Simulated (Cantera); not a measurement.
A closed system holds: 1 mol SiC, 0.25 mol CO2, 2.2 mol N2, held at 1498 K and 0.0150 bar.

Equilibrium computed with Cantera from the NASA thermochemical tables; the gas is ideal and each condensed phase is pure. Candidate condensed phases: C, Si, SiC, SiO2, Si2N2O, Si3N4; 34 gas species. N2 is the only nitrogen source here; it is nearly inert below about 1500 K, so the nitride shown seldom forms there in practice. Mutual solubility and eutectic melting of coexisting phases are not modelled. The numbers say what is thermodynamically allowed, not how fast it happens.

What is the equilibrium state?


```json
{
 "x(N2)": "0.988",
 "x(CO)": "0.0120",
 "x(SiO)": "2.34e-5",
 "n(C(graphite))": "1.19 mol",
 "n(SiC(s))": "0.0419 mol",
 "n(Si2N2O(s))": "0.479 mol",
 "gas_amount": "1.742 mol",
 "log10 activity of Si(s) (absent)": "-2.14"
}
```
